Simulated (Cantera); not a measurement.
What does this Cantera script print?

```python
import numpy as np
import cantera as ct

gas_names = """
    C CH CH2 CH3 CH2OH CH3O CH4 CH3OH CN CO CO2 COOH C2 C2H CHCO,ketyl C2H2,acetylene C2H2,vinylidene
    CH2CO,ketene C2H3,vinyl CH3CN CH3CO,acetyl C2H4 C2H4O,ethylen CH3CHO,ethanal CH3COOH (HCOOH)2 C2H5
    C2H6 CH3OCH3 C2H5OH CCN CNC C2N2 C2O C3 C3H3,propargyl C3H4,allene C3H4,propyne C3H4,cyclo-
    C3H5,allyl C3H6,propylene C3H6,cyclo- C3H6O C3H7,n-propyl C3H7,i-propyl C3H8 C3H8O,1propanol
    C3H8O,2propanol C3O2 C4 C4H2 C4H4,1,3-cyclo- C4H6,butadiene C4H6,2-butyne C4H6,cyclo- C4H8,1-butene
    C4H8,cis2-buten C4H8,tr2-butene C4H8,isobutene C4H8,cyclo- (CH3COOH)2 C4H9,n-butyl C4H9,i-butyl
    C4H9,s-butyl C4H9,t-butyl C4H10,isobutane C4H10,n-butane C4N2 C5 C5H6,1,3cyclo- C5H8,cyclo-
    C5H10,1-pentene C5H10,cyclo- C5H11,pentyl C5H11,t-pentyl C5H12,n-pentane C5H12,i-pentane
    CH3C(CH3)2CH3 C6H2 C6H5,phenyl C6H5O,phenoxy C6H6 C6H5OH,phenol C6H10,cyclo- C6H12,1-hexene
    C6H12,cyclo- C6H13,n-hexyl C7H7,benzyl C7H8 C7H8O,cresol C7H14,1-heptene C7H15,n-heptyl
    C7H16,n-heptane C8H8,styrene C8H10,ethylbenz C8H16,1-octene C8H17,n-octyl C8H18,isooctane
    C8H18,n-octane C9H19,n-nonyl C10H8,naphthale C10H21,n-decyl C12H9,o-bipheny C12H10,bipheny H HCN HCO
    HCCN HNC HNCO HNO HNO2 HNO3 HO2 H2 HCHO,formaldehy HCOOH H2O H2O2 N NCO NH NH2 NH3 NH2OH NO NO2 NO3
    N2 N2H2 N2H4 N2O O OH O2 O3
""".split()
cond_names = """
    C(gr) C6H6(L) C7H8(L) C8H18(L),n-octa H2O(s) H2O(L)
""".split()


def load(file, names, dense=False):
    # The tables refer to 1 bar. Condensed volumes are neglected.
    table = {s.name: s for s in ct.Species.list_from_file(file)}
    out = []
    for n in names:
        d = dict(table[n].input_data)
        d["thermo"] = dict(d["thermo"], **{"reference-pressure": 1e5})
        if dense:
            d["equation-of-state"] = {"model": "constant-volume", "density": "1e6 g/cm^3"}
        out.append(ct.Species.from_dict(d))
    return out


gas = ct.Solution(thermo="ideal-gas", species=load("nasa_gas.yaml", gas_names))
cond = {s.name: ct.Solution(thermo="fixed-stoichiometry", species=[s], name=s.name)
        for s in load("nasa_condensed.yaml", cond_names, dense=True)}
atoms = {
    'C2H6': {'C': 2, 'H': 6},
    'O2': {'O': 2},
    'N2': {'N': 2},
}
top_T = {'C(gr)': 4500}  # K; cautious upper limits of use, not melting points


def equilibrate(T, P, feed):
    n = {}
    for name, mol in feed.items():
        for a, k in atoms[name].items():
            n[a] = n.get(a, 0.0) + k * mol
    gas.TPX = T, P, n
    mass = sum(n.values()) * gas.mean_molecular_weight
    gas.equilibrate("TP")
    valid = [c for c in cond.values() if c.min_temp <= T <= top_T.get(c.name, c.max_temp)]
    mix = ct.Mixture([(gas, mass / gas.mean_molecular_weight)] + [(c, 0.0) for c in valid])
    mix.T, mix.P = T, P
    mix.equilibrate("TP", solver="vcs", rtol=1e-11, max_steps=5000)
    return mix


results = []
feed = {'C2H6': 1, 'O2': 0.023, 'N2': 1.5}  # mol
T = 2523.15  # K
P = 23000  # Pa
mix = equilibrate(T, P, feed)
results.append((T, P, feed, dict(zip(mix.species_names, mix.species_moles))))
print(gas.report(threshold=0.0001))
for i in range(1, mix.n_phases):
    print(f"{mix.phase(i).name:16s} {mix.phase_moles(i):12.5e} mol")
```

Output:

```
       temperature   2523.2 K
          pressure   23000 Pa
           density   0.012302 kg/m^3
  mean mol. weight   11.22 kg/kmol
   phase of matter   gas

                          1 kg             1 kmol
                     ---------------   ---------------
          enthalpy        7.9472e+06         8.917e+07  J
   internal energy        6.0775e+06        6.8192e+07  J
           entropy             21459        2.4078e+05  J/K
    Gibbs function       -4.6197e+07       -5.1835e+08  J
 heat capacity c_p            3266.1             36647  J/K
 heat capacity c_v            2525.1             28332  J/K

                      mass frac. Y      mole frac. X     chem. pot. / RT
                     ---------------   ---------------   ---------------
                CN        0.00033271        0.00014348           -18.488
                CO          0.024692         0.0098912           -39.874
    C2H2,acetylene          0.016522         0.0071196           -28.799
                 H         0.0040269          0.044825           -11.115
               HCN          0.077055          0.031991           -29.604
               HNC          0.009264         0.0038461           -29.604
                H2           0.10736           0.59751            -22.23
                N2            0.7603           0.30452           -30.408
     [ +128 minor]        0.00044949        0.00014732

C(gr)             1.71889e+00 mol
```

Equilibrium computed with Cantera from the NASA thermochemical tables; the gas is ideal and each condensed phase is pure.
